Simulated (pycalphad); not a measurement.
## Freezing of Al-Si alloys with rising Si

Source of the numbers: pycalphad with the COST 507 light-alloy database (1999); pressure 1 atm. The data set is of 1999 and partly superseded. Phase fractions are per mole of atoms.

Scheil-Gulliver runs (no diffusion in the solid, steps of 4 K) beside full equilibrium.

| alloy | liquidus (K) | Scheil, half solid (K) | Scheil, 80 % solid (K) | Scheil, invariant end (K) | liquid left at that end | equilibrium solidus (K) |
|---|---|---|---|---|---|---|
| Al-19.95Si (at.%) | 970 | at the invariant end | at the invariant end | 850 | 0.91 | 850 |
| Al-39.9Si (at.%) | 1225 | at the invariant end | at the invariant end | 850 | 0.68 | 850 |
| Al-59.85Si (at.%) | 1430 | 967 | at the invariant end | 850 | 0.46 | 850 |
| Al-79.8Si (at.%) | 1581 | 1428 | at the invariant end | 850 | 0.23 | 850 |
